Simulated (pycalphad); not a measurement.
All values are pycalphad results on the COST 507 light-alloy database (1999) (1 atm), not direct measurements. These are 1990s assessments: newer ones move some temperatures and phases. Phase fractions are per mole of atoms.

**Question.** Give the equilibrium state of Al-26.4N (at.%) at 540 K.

**Answer.** ALN, fraction 0.528, with 50.0 N at.%; FCC_A1, fraction 0.472, with <0.01 N at.%.

**Question.** Give the equilibrium state of Al-26.4N (at.%) at 1300 K.

**Answer.** 
```
T = 1300.00 K, P = 101325 Pa, N = 1 mol of atoms
G = -131788 J/mol, H = -52971 J/mol, S = 60.63 J/(mol K)  (SER reference)
chemical potentials (J/mol): Al -66073, N -314995
phase             fraction      x(Al)       x(N)
ALN                 0.5275     0.5000     0.5000
LIQUID              0.4725     0.9994   0.000553
```

Database names, with the compositions (at.%) that they take in these runs: ALN: Al 50 N 50. FCC_A1 is fcc.
